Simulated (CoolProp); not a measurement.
CF3OCH3 (HFE-143m) along the isotherm 391 K: Z from the reference equation and from simpler models built on Tc = 377.9 K, pc = 36.45 bar, ω = 0.289; each cubic takes its own stable root.

Computed with CoolProp (reference Helmholtz-energy equation of state, Akasaka 2012).

```
p (bar)          phase  reference  van der Waals  Soave-Redlich-Kwong  Peng-Robinson
-------  -------------  ---------  -------------  -------------------  -------------
4.5                gas     0.9586         0.9653               0.9617         0.9572
9                  gas     0.9151         0.9284               0.9216         0.9127
13.5               gas     0.8692         0.8888               0.8792         0.8661
18                 gas     0.8202         0.8458               0.8339         0.8169
22.5               gas     0.7674         0.7983               0.7851         0.7644
27                 gas     0.7095         0.7445               0.7316         0.7076
31.5               gas     0.6444         0.6809               0.6713         0.6445
36                 gas     0.5677         0.5988               0.6005         0.5718
40.5     supercritical     0.4700         0.4606               0.5111         0.4824
45       supercritical     0.3415         0.3535               0.3993         0.3747
49.5     supercritical     0.2698         0.3524               0.3474         0.3216
54       supercritical     0.2612         0.3637               0.3396         0.3117
58.5     supercritical     0.2661         0.3788               0.3436         0.3140
63       supercritical     0.2751         0.3958               0.3522         0.3209
67.5     supercritical     0.2859         0.4137               0.3630         0.3302
72       supercritical     0.2975         0.4321               0.3751         0.3406
```
